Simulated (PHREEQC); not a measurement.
**Metal-bearing waste water: speciation**

A solution holds 13 mmol/kgw FeCl3, 8.6 mmol/kgw MgSO4, 0.033 mmol/kgw HCl and 0.041 mmol/kgw NaCl, at 25 °C. Closed to the air; pH follows from the charge balance.

All values are PHREEQC results (ion-association model, wateq4f.dat), not measurements.

**Question.** Give the saturation index SI = log(IAP/K) of Epsomite (MgSO4:7H2O), Jarosite-Na (NaFe3(SO4)2(OH)6), Fe(OH)3(a) (Fe(OH)3), before anything precipitates. Which could form?

**Answer.** Epsomite -3.40; Jarosite-Na -0.47; Fe(OH)3(a) -0.78. All of them are undersaturated. (pH 2.48.)
